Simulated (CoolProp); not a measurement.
A single-stage vapour-compression cycle with diethyl ether: evaporating at 321.15 K (dew point), condensing at 346.15 K (bubble point), superheat 2 K, subcooling 2 K, compressor efficiency 0.8, no pressure losses. Each further row changes one setting.

Values from CoolProp's reference Helmholtz-energy equation of state, Thol 2014.

| case | cooling COP | pressure ratio | discharge temperature (K) | refrigerating effect (kJ/kg) | volumetric capacity (kJ/m³) |
|---|---|---|---|---|---|
| as stated | 9.32 | 2.09 | 346.2 | 293 | 1380 |
| evaporating temperature 326.15 K | 12.1 | 1.78 | 346.2 | 300 | 1640 |
| condensing temperature 341.15 K | 11.9 | 1.82 | 341.1 | 305 | 1440 |
| subcooling 7 K | 9.71 | 2.09 | 346.2 | 305 | 1440 |
| superheat 12 K | 9.49 | 2.09 | 355.0 | 311 | 1410 |
| compressor efficiency 0.7 | 8.15 | 2.09 | 347.3 | 293 | 1380 |

The compression ends wet for: as stated; evaporating temperature 326.15 K; condensing temperature 341.15 K; subcooling 7 K.
